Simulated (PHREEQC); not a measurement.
Part of a PHREEQC output (ion-association model, phreeqc.dat) (species under 1e-09 mol/kgw left out):

```
Initial solution 1.

-----------------------------Solution composition------------------------------

	Elements           Molality       Moles

	Ca                4.192e-03   4.192e-03
	Cl                6.939e-03   6.939e-03
	K                 1.557e-02   1.557e-02
	Mg                4.113e-03   4.113e-03
	Na                1.479e-02   1.479e-02
	S(6)              1.624e-02   1.624e-02
	Zn                4.329e-06   4.329e-06

----------------------------Description of solution----------------------------

                                       pH  =   3.960
                                       pe  =   9.500
    Specific Conductance (µS/cm,  20°C)  = 3630
                        Density (g/cm³)  =   1.00086
                               Volume (L)  =   1.00216
                        Activity of water  =   0.999
                 Ionic strength (mol/kgw)  =   5.488e-02
                       Mass of water (kg)  =   1.000e+00
                 Total alkalinity (eq/kg)  =  -1.962e-04
                       Temperature (°C)  =  20.00
                  Electrical balance (eq)  =   7.761e-03
 Percent error, 100*(Cat-|An|)/(Cat+|An|)  =  10.54
                               Iterations  =   5
                                  Total H  = 1.110126e+02
                                  Total O  = 5.557117e+01

----------------------------Distribution of species----------------------------

                                               Log       Log       Log    mole V
   Species          Molality    Activity  Molality  Activity     Gamma  cm³/mol

   H+              1.288e-04   1.096e-04    -3.890    -3.960    -0.070      0.00
   H2O             5.551e+01   9.990e-01     1.744    -0.000     0.000     18.05
Ca            4.192e-03
   Ca+2            2.903e-03   1.347e-03    -2.537    -2.871    -0.333    -17.68
   CaSO4           1.287e-03   1.304e-03    -2.890    -2.885     0.005      7.30
   CaHSO4+         1.073e-06   8.772e-07    -5.969    -6.057    -0.088     (0)
Cl            6.939e-03
   Cl-             6.939e-03   5.618e-03    -2.159    -2.250    -0.092     18.09
   ZnCl+           1.785e-08   1.449e-08    -7.748    -7.839    -0.091    -19.23
K             1.557e-02
   K+              1.504e-02   1.215e-02    -1.823    -1.915    -0.093      9.00
   KSO4-           5.356e-04   4.417e-04    -3.271    -3.355    -0.084     34.15
Mg            4.113e-03
   Mg+2            2.660e-03   1.266e-03    -2.575    -2.897    -0.322    -21.13
   MgSO4           1.454e-03   1.472e-03    -2.838    -2.832     0.005      5.63
Na            1.479e-02
   Na+             1.440e-02   1.182e-02    -1.842    -1.927    -0.086     -1.47
   NaSO4-          3.931e-04   3.242e-04    -3.405    -3.489    -0.084     15.65
S(6)          1.624e-02
   SO4-2           1.250e-02   5.653e-03    -1.903    -2.248    -0.345     14.53
   MgSO4           1.454e-03   1.472e-03    -2.838    -2.832     0.005      5.63
   CaSO4           1.287e-03   1.304e-03    -2.890    -2.885     0.005      7.30
   KSO4-           5.356e-04   4.417e-04    -3.271    -3.355    -0.084     34.15
   NaSO4-          3.931e-04   3.242e-04    -3.405    -3.489    -0.084     15.65
   HSO4-           6.627e-05   5.415e-05    -4.179    -4.266    -0.088     40.09
   ZnSO4           1.509e-06   1.528e-06    -5.821    -5.816     0.005     22.58
   CaHSO4+         1.073e-06   8.772e-07    -5.969    -6.057    -0.088     (0)
   Zn(SO4)2-2      1.637e-07   7.302e-08    -6.786    -7.137    -0.351    -16.46
Zn            4.329e-06
   Zn+2            2.639e-06   1.199e-06    -5.579    -5.921    -0.342    -24.51
   ZnSO4           1.509e-06   1.528e-06    -5.821    -5.816     0.005     22.58
   Zn(SO4)2-2      1.637e-07   7.302e-08    -6.786    -7.137    -0.351    -16.46
   ZnCl+           1.785e-08   1.449e-08    -7.748    -7.839    -0.091    -19.23

------------------------------Saturation indices-------------------------------

  Phase               SI** log IAP   log K(293 K,   1 atm)

  Gypsum           -0.54     -5.12   -4.58  CaSO4:2H2O
  H2(g)           -26.96    -30.05   -3.09  H2
  H2O(g)           -1.63     -0.00    1.63  H2O
  Halite           -5.74     -4.18    1.57  NaCl
  O2(g)           -31.07    -33.93   -2.85  O2
  Sylvite          -5.04     -4.17    0.87  KCl
  Zn(OH)2(e)       -9.50      2.00   11.50  Zn(OH)2

**For a gas, SI = log10(fugacity). Fugacity = pressure * phi / 1 atm.
  For ideal gases, phi = 1.
```

Q: What share of the Ca does its main species hold, and what mean charge does dissolved Ca carry?

A: Ca+2 holds 69 % of the Ca; over all its species the charge per Ca is 1.39.

This is a speciation only: nothing precipitates in the calculation. Complexes and solids missing from the database can't appear. Rows of some solids may be left out of the saturation table.
